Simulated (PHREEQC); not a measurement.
Part of a PHREEQC output (ion-association model, wateq4f.dat) (species under 1e-09 mol/kgw left out):

```
Initial solution 1.

-----------------------------Solution composition------------------------------

	Elements           Molality       Moles

	F                 1.203e-02   1.203e-02
	Si                2.400e-04   2.400e-04
	Tma               3.300e-05   3.300e-05

----------------------------Description of solution----------------------------

                                       pH  =   2.591      Charge balance
                                       pe  =   4.000
                        Activity of water  =   1.000
                 Ionic strength (mol/kgw)  =   2.981e-03
                       Mass of water (kg)  =   1.000e+00
                 Total alkalinity (eq/kg)  =  -1.200e-02
                       Temperature (°C)  =  25.00
                  Electrical balance (eq)  =  -6.141e-13
 Percent error, 100*(Cat-|An|)/(Cat+|An|)  =  -0.00
                               Iterations  =  18
                                  Total H  = 1.110235e+02
                                  Total O  = 5.550622e+01

----------------------------Distribution of species----------------------------

                                               Log       Log       Log    mole V
   Species          Molality    Activity  Molality  Activity     Gamma  cm³/mol

   H+              2.708e-03   2.563e-03    -2.567    -2.591    -0.024      0.00
   H2O             5.551e+01   9.998e-01     1.744    -0.000     0.000     18.07
F             1.203e-02
   HF              7.936e-03   7.942e-03    -2.100    -2.100     0.000     (0)
   F-              2.195e-03   2.066e-03    -2.659    -2.685    -0.026     (0)
   SiF6-2          2.400e-04   1.896e-04    -3.620    -3.722    -0.102     (0)
   H2F2            1.643e-04   1.644e-04    -3.784    -3.784     0.000     (0)
   HF2-            6.688e-05   6.296e-05    -4.175    -4.201    -0.026     (0)
Si            2.400e-04
   SiF6-2          2.400e-04   1.896e-04    -3.620    -3.722    -0.102     (0)
   H4SiO4          3.726e-08   3.729e-08    -7.429    -7.428     0.000     (0)
Tma           3.300e-05
   Tma+            3.300e-05   3.108e-05    -4.481    -4.507    -0.026     (0)

------------------------------Saturation indices-------------------------------

  Phase               SI** log IAP   log K(298 K,   1 atm)

  Chalcedony       -3.88     -7.43   -3.55  SiO2
  Cristobalite     -3.84     -7.43   -3.59  SiO2
  H2(g)           -13.18    -16.33   -3.15  H2
  H2O(g)           -1.51     -0.00    1.51  H2O
  O2(g)           -56.82    -59.72   -2.89  O2
  Quartz           -3.45     -7.43   -3.98  SiO2
  Silicagel        -4.41     -7.43   -3.02  SiO2
  SiO2(a)          -4.72     -7.43   -2.71  SiO2

**For a gas, SI = log10(fugacity). Fugacity = pressure * phi / 1 atm.
  For ideal gases, phi = 1.
```

Problem. What share of the F does its main species hold, and what mean charge does dissolved F carry?

Solution. HF holds 66 % of the F; over all its species the charge per F is -0.23.

This is a speciation only: nothing precipitates in the calculation. Complexes and solids missing from the database can't appear. (CH3)4N+ isn't in the database: it is added as a free cation with an ion size of 4 Å. SiF6-2 is the database's only silicon fluoride. Rows of some solids may be left out of the saturation table. The pe isn't typed and stays at its default of 4, so the indices of metals, sulfur and redox gases mean little.
